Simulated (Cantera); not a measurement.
Input (Python, Cantera) and output of one run.

```python
import numpy as np
import cantera as ct

gas_names = """
    C CCL CCL2 CCL3 CCL4 CH CHCL CHCL3 CH2 CH2CL2 CH3 CH3CL CH4 C2 C2CL2 C2CL4 C2CL6 C2H C2HCL
    C2H2,acetylene C2H2,vinylidene C2H3,vinyl C2H4 C2H5 C2H6 C3 C3H3,propargyl C3H4,allene C3H4,propyne
    C3H4,cyclo- C3H5,allyl C3H6,propylene C3H6,cyclo- C3H7,n-propyl C3H7,i-propyl C3H8 C4 C4H2
    C4H4,1,3-cyclo- C4H6,butadiene C4H6,2-butyne C4H6,cyclo- C4H8,1-butene C4H8,cis2-buten
    C4H8,tr2-butene C4H8,isobutene C4H8,cyclo- C4H9,n-butyl C4H9,i-butyl C4H9,s-butyl C4H9,t-butyl
    C4H10,isobutane C4H10,n-butane C5 C5H6,1,3cyclo- C5H8,cyclo- C5H10,1-pentene C5H10,cyclo-
    C5H11,pentyl C5H11,t-pentyl C5H12,n-pentane C5H12,i-pentane CH3C(CH3)2CH3 C6H2 C6H5,phenyl C6H6
    C6H10,cyclo- C6H12,1-hexene C6H12,cyclo- C6H13,n-hexyl C7H7,benzyl C7H8 C7H14,1-heptene
    C7H15,n-heptyl C7H16,n-heptane C8H8,styrene C8H10,ethylbenz C8H16,1-octene C8H17,n-octyl
    C8H18,isooctane C8H18,n-octane C9H19,n-nonyl C10H8,naphthale C10H21,n-decyl C12H9,o-bipheny
    C12H10,bipheny CL CL2 H HCL H2 Si SiC SiC2 SiC4H12 SiCL SiCL2 SiCL3 SiCL4 SiH SiHCL3 SiH2 SiH2CL2
    SiH3 SiH3CL SiH4 Si2 Si2C Si3
""".split()
cond_names = """
    C(gr) C6H6(L) C7H8(L) C8H18(L),n-octa Si(cr) Si(L) SiC(b)
""".split()


def load(file, names, dense=False):
    # The tables refer to 1 bar. Condensed volumes are neglected.
    table = {s.name: s for s in ct.Species.list_from_file(file)}
    out = []
    for n in names:
        d = dict(table[n].input_data)
        d["thermo"] = dict(d["thermo"], **{"reference-pressure": 1e5})
        if dense:
            d["equation-of-state"] = {"model": "constant-volume", "density": "1e6 g/cm^3"}
        out.append(ct.Species.from_dict(d))
    return out


gas = ct.Solution(thermo="ideal-gas", species=load("nasa_gas.yaml", gas_names))
cond = {s.name: ct.Solution(thermo="fixed-stoichiometry", species=[s], name=s.name)
        for s in load("nasa_condensed.yaml", cond_names, dense=True)}
atoms = {
    'CH3SiCl3': {'C': 1, 'H': 3, 'Si': 1, 'CL': 3},
    'HCl': {'H': 1, 'CL': 1},
    'H2': {'H': 2},
    'C2H4': {'C': 2, 'H': 4},
}
top_T = {'C(gr)': 4500, 'SiC(b)': 3050}  # K; cautious upper limits of use, not melting points


def equilibrate(T, P, feed):
    n = {}
    for name, mol in feed.items():
        for a, k in atoms[name].items():
            n[a] = n.get(a, 0.0) + k * mol
    gas.TPX = T, P, n
    mass = sum(n.values()) * gas.mean_molecular_weight
    gas.equilibrate("TP")
    valid = [c for c in cond.values() if c.min_temp <= T <= top_T.get(c.name, c.max_temp)]
    mix = ct.Mixture([(gas, mass / gas.mean_molecular_weight)] + [(c, 0.0) for c in valid])
    mix.T, mix.P = T, P
    mix.equilibrate("TP", solver="gibbs", rtol=1e-10, max_steps=50000)
    return mix


results = []
feed = {'CH3SiCl3': 1, 'HCl': 0.62, 'H2': 2.6, 'C2H4': 0.19}  # mol
P = 13332.2  # Pa
for T in [2173, 2223, 2273, 2323, 2373, 2423, 2473, 2523, 2573, 2623]:
    mix = equilibrate(T, P, feed)
    results.append((T, P, feed, dict(zip(mix.species_names, mix.species_moles))))

top = {s: max(r[3][s] / sum(r[3][g] for g in gas_names) for r in results) for s in gas_names}
cols = sorted((s for s in top if top[s] > 0.0001), key=lambda s: -top[s])[:6]
seen = [c for c in cond_names if any(r[3].get(c, 0) > 1e-12 for r in results)]
print("log10 of partial pressures in bar; condensed amounts in mol")
print(f"{'T/K':>10s}" + "".join(f"{s[:9]:>10s}" for s in cols + seen))
for T, P, feed, n in results:
    ng = sum(n[g] for g in gas_names)
    print(f"{T:10.4g}" + "".join(f"{np.log10(max(n[s] / ng * P / 1e5, 1e-99)):10.3f}" for s in cols)
          + "".join(f"{n.get(c, 0):10.4g}" for c in seen))
```

It prints:

```
log10 of partial pressures in bar; condensed amounts in mol
       T/K        H2       HCL     SiCL2         H        CL        Si     C(gr)    SiC(b)
      2173    -1.166    -1.266    -2.074    -2.900    -3.136    -4.554    0.8029    0.5616
      2223    -1.166    -1.276    -2.051    -2.776    -3.026    -4.277    0.8242     0.535
      2273    -1.166    -1.288    -2.031    -2.659    -2.922    -4.012    0.8449    0.5073
      2323    -1.167    -1.300    -2.014    -2.546    -2.823    -3.758    0.8656    0.4772
      2373    -1.169    -1.313    -2.000    -2.439    -2.729    -3.516    0.8872    0.4427
      2423    -1.172    -1.328    -1.989    -2.337    -2.641    -3.283    0.9111    0.4004
      2473    -1.178    -1.344    -1.981    -2.241    -2.557    -3.061    0.9398    0.3447
      2523    -1.186    -1.364    -1.978    -2.149    -2.478    -2.847    0.9768    0.2665
      2573    -1.198    -1.387    -1.980    -2.063    -2.405    -2.641     1.028    0.1505
      2623    -1.216    -1.410    -1.996    -1.983    -2.333    -2.460      1.08         0
```

Equilibrium computed with Cantera from the NASA thermochemical tables; the gas is ideal and each condensed phase is pure. The feed counts by its element totals alone. The tables' values for SiCl, SiCl3 are old estimates; treat these amounts as uncertain. Gases not in the tables: Si2H6 and higher silanes.
